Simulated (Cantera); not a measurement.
A Cantera script and what it prints.

```python
import numpy as np
import cantera as ct

gas_names = """
    N NH3 H2 H N2
""".split()
cond_names = """
    Zr(a) Zr(b) Zr(L) ZrN(s) ZrN(L)
""".split()


def load(file, names, dense=False):
    # The tables refer to 1 bar. Condensed volumes are neglected.
    table = {s.name: s for s in ct.Species.list_from_file(file)}
    out = []
    for n in names:
        d = dict(table[n].input_data)
        d["thermo"] = dict(d["thermo"], **{"reference-pressure": 1e5})
        if dense:
            d["equation-of-state"] = {"model": "constant-volume", "density": "1e6 g/cm^3"}
        out.append(ct.Species.from_dict(d))
    return out


species = {s.name: s for s in load("nasa_gas.yaml", gas_names) + load("nasa_condensed.yaml", cond_names)}
# Each term lists the table entries of one substance; the one whose range holds T is used.
reactions = {
    'Zr + N(g) = ZrN':
        [(-1, ['Zr(a)', 'Zr(b)', 'Zr(L)']), (-1, ['N']), (1, ['ZrN(s)', 'ZrN(L)'])],
    '2 NH3(g) + 2 Zr = 3 H2(g) + 2 ZrN':
        [(-2, ['NH3']), (-2, ['Zr(a)', 'Zr(b)', 'Zr(L)']), (3, ['H2']), (2, ['ZrN(s)', 'ZrN(L)'])],
    'ZrN + 3 H(g) = NH3(g) + Zr':
        [(-1, ['ZrN(s)', 'ZrN(L)']), (-3, ['H']), (1, ['NH3']), (1, ['Zr(a)', 'Zr(b)', 'Zr(L)'])],
    '2 ZrN = 2 Zr + N2(g)':
        [(-2, ['ZrN(s)', 'ZrN(L)']), (2, ['Zr(a)', 'Zr(b)', 'Zr(L)']), (1, ['N2'])],
}


def pick(names, T):
    return next(species[n] for n in names if species[n].thermo.min_temp <= T <= species[n].thermo.max_temp)


results = []
for label, terms in reactions.items():
    print(label)
    print("     T/K   dH/kJ  dS/(J/K)   dG/kJ   log10 K")
    for T in [300, 1925, 2000, 2075, 2150, 2225, 2300, 2375, 2450, 2525, 2600]:
        used = [(nu, pick(names, T)) for nu, names in terms]
        dH = sum(nu * s.thermo.h(T) for nu, s in used) / 1e6
        dS = sum(nu * s.thermo.s(T) for nu, s in used) / 1e3
        dG = dH - T * dS / 1e3
        logK = -dG * 1e6 / (ct.gas_constant * T * np.log(10))
        results.append((label, T, dH, dS, dG, logK, [s.name for _, s in used]))
        print(f"{T:8g} {dH:8.1f} {dS:8.1f} {dG:8.1f} {logK:8.2f}")
```

Output:

```
Zr + N(g) = ZrN
     T/K   dH/kJ  dS/(J/K)   dG/kJ   log10 K
     300   -837.9   -153.3   -791.9   137.89
    1925   -837.4   -154.5   -539.9    14.65
    2000   -837.0   -154.3   -528.4    13.80
    2075   -836.7   -154.2   -516.8    13.01
    2150   -857.4   -163.9   -505.0    12.27
    2225   -857.4   -163.9   -492.7    11.57
    2300   -857.5   -163.9   -480.4    10.91
    2375   -857.5   -163.9   -468.1    10.30
    2450   -857.4   -163.9   -455.8     9.72
    2525   -857.3   -163.9   -443.5     9.17
    2600   -857.2   -163.8   -431.2     8.66
2 NH3(g) + 2 Zr = 3 H2(g) + 2 ZrN
     T/K   dH/kJ  dS/(J/K)   dG/kJ   log10 K
     300   -638.5      6.9   -640.6   111.54
    1925   -603.6     60.1   -719.3    19.52
    2000   -602.8     60.5   -723.8    18.90
    2075   -602.1     60.9   -728.3    18.33
    2150   -643.6     41.3   -732.4    17.79
    2225   -643.9     41.2   -735.5    17.27
    2300   -644.1     41.1   -738.6    16.77
    2375   -644.3     41.0   -741.7    16.31
    2450   -644.4     41.0   -744.8    15.88
    2525   -644.5     40.9   -747.8    15.47
    2600   -644.5     40.9   -750.9    15.09
ZrN + 3 H(g) = NH3(g) + Zr
     T/K   dH/kJ  dS/(J/K)   dG/kJ   log10 K
     300   -334.8   -151.7   -289.3    50.36
    1925   -378.0   -209.8     25.8    -0.70
    2000   -379.2   -210.4     41.5    -1.09
    2075   -380.4   -211.0     57.3    -1.44
    2150   -360.4   -201.6     72.9    -1.77
    2225   -361.1   -201.9     88.1    -2.07
    2300   -361.7   -202.1    103.2    -2.34
    2375   -362.3   -202.4    118.4    -2.60
    2450   -362.9   -202.7    133.6    -2.85
    2525   -363.5   -202.9    148.8    -3.08
    2600   -364.2   -203.1    164.0    -3.30
2 ZrN = 2 Zr + N2(g)
     T/K   dH/kJ  dS/(J/K)   dG/kJ   log10 K
     300    730.5    191.5    673.0  -117.18
    1925    715.3    175.6    377.2   -10.24
    2000    714.0    175.0    364.1    -9.51
    2075    712.9    174.4    351.0    -8.84
    2150    753.9    193.7    337.4    -8.20
    2225    753.7    193.6    322.9    -7.58
    2300    753.3    193.4    308.4    -7.00
    2375    752.9    193.3    293.9    -6.46
    2450    752.5    193.1    279.4    -5.96
    2525    751.9    192.9    264.9    -5.48
    2600    751.3    192.6    250.5    -5.03
```

Source: NASA polynomial tables (part measured, part estimated), evaluated in Cantera. ZrN: taken at fixed stoichiometry. Condensed species are held in their standard states even where they would react or evaporate.
